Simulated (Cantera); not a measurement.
# Silicon oxide and oxynitride deposition: TEOS + O2

Feed: 1 mol TEOS, a varied amount of O2, equilibrated at 0.0270 bar.

Cantera equilibrium calculation (NASA polynomials, part measured and part estimated; ideal gas, pure solids and liquids). Candidate condensed phases: C, C6H6, C7H8, C8H18, H2O, Si, SiC, SiO2; 123 gas species. The feed counts by its element totals alone. Mutual solubility and eutectic melting of coexisting phases are not modelled. The tables hold silica as quartz up to 1696 K and as liquid above; real silica turns to tridymite and cristobalite and melts near 1996 K. Equilibrium is a limit: real reactors are often held back by kinetics, nucleation or transport.

**Question.** Map the stable condensed phases over T = 650, 750, 850, 950, 1050, 1150, 1250, 1350, 1450, 1550 °C and n(O2) in mol = 0.07, 0.13, 0.24, 0.45, 0.84, 1.6, 2.9, 5.4, 10, 19.

**Answer.** 
```
T in °C \ n(O2) in mol
         0.07 0.13 0.24 0.45 0.84  1.6  2.9  5.4   10   19
   1550     A    A    A    A    A    B    C    C    C    C
   1450     A    A    A    A    A    B    C    C    C    C
   1350     A    A    A    A    A    B    C    C    C    C
   1250     A    A    A    A    A    D    D    C    C    C
   1150     E    E    E    E    F    F    F    C    C    C
   1050     F    F    F    F    F    F    F    C    C    C
    950     F    F    F    F    F    F    F    C    C    C
    850     F    F    F    F    F    F    F    C    C    C
    750     F    F    F    F    F    F    F    C    C    C
    650     F    F    F    F    F    F    F    C    C    C
```
A: C + SiC; B: SiC; C: SiO2; D: SiC + SiO2; E: C + SiC + SiO2; F: C + SiO2.
